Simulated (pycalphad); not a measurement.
**Phase fractions of Al-9.804Si-1.422C (wt.%)**

Computed with pycalphad from the COST 507 light-alloy database (1999), at 1 atm. The data set is of 1999 and partly superseded. Phase fractions are per mole of atoms.

| T (K) | LIQUID | AL4C3 | AL8SIC7 | AL4SIC4 | FCC_A1 | DIAMOND_A4 |
|---|---|---|---|---|---|---|
| 1850 | 0.937 | 0.063 | - | - | - | - |
| 1800 | 0.933 | 0.067 | - | - | - | - |
| 1750 | 0.931 | 0.069 | - | - | - | - |
| 1700 | 0.929 | 0.071 | - | - | - | - |
| 1650 | 0.928 | 0.072 | - | - | - | - |
| 1600 | 0.927 | 0.073 | - | - | - | - |
| 1550 | 0.928 | 0.016 | 0.056 | - | - | - |
| 1500 | 0.928 | - | 0.072 | - | - | - |
| 1450 | 0.928 | - | 0.072 | - | - | - |
| 1400 | 0.928 | - | 0.072 | - | - | - |
| 1350 | 0.928 | - | 0.072 | - | - | - |
| 1300 | 0.928 | - | 0.072 | - | - | - |
| 1250 | 0.928 | - | 0.072 | - | - | - |
| 1200 | 0.928 | - | 0.072 | - | - | - |
| 1150 | 0.928 | - | 0.072 | - | - | - |
| 1100 | 0.928 | - | 0.072 | - | - | - |
| 1050 | 0.928 | - | 0.072 | - | - | - |
| 1000 | 0.928 | - | 0.072 | - | - | - |
| 950 | 0.929 | - | - | 0.071 | - | - |
| 900 | 0.929 | - | - | 0.071 | - | - |
| 850 | - | - | - | 0.071 | 0.857 | 0.072 |
| 800 | - | - | - | 0.071 | 0.852 | 0.077 |
| 750 | - | - | - | 0.071 | 0.849 | 0.080 |
| 700 | - | - | - | 0.071 | 0.847 | 0.082 |
| 650 | - | - | 0.072 | - | 0.841 | 0.087 |
| 600 | - | - | 0.072 | - | 0.840 | 0.088 |
| 550 | - | - | 0.072 | - | 0.840 | 0.088 |
| 500 | - | - | 0.072 | - | 0.840 | 0.088 |

Database names, with the compositions (at.%) that they take in these runs: AL4C3: Al 57 C 43 Si 0; AL8SIC7: Al 50 C 44 Si 6; AL4SIC4: Al 44 C 44 Si 11. FCC_A1 is fcc; DIAMOND_A4 is diamond (Si).
